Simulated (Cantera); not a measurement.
Predominance diagram of B at 1775 K against the partial pressures of O2 and N2 (log10, bar). Cantera with NASA thermochemical tables; ideal gases at 1 bar, condensed phases pure. Candidates: B(s), BN(s), B2O3(l). Only these pure phases compete in this equilibrium. 

Problem. Which phase is stable at these pairs, and which metal-bearing vapour leads over it? (-12.5, -12); (-13.6, -10.9); (-6.3, -10.9); (-11.5, -6.5); (-8.4, -6.5); (-17.8, -6.5); (-17.8, -4.4)

Solution. 
```csv
log p(O2),log p(N2),phase,chief vapour,log p (bar)
-12.5,-12,B2O3(l),B2O3,-2.6
-13.6,-10.9,B2O3(l),B2O3,-2.6
-6.3,-10.9,B2O3(l),B2O3,-2.6
-11.5,-6.5,B2O3(l),B2O3,-2.6
-8.4,-6.5,B2O3(l),B2O3,-2.6
-17.8,-6.5,B(s),B2O2,-3.1
-17.8,-4.4,BN(s),B2O2,-4.3
```
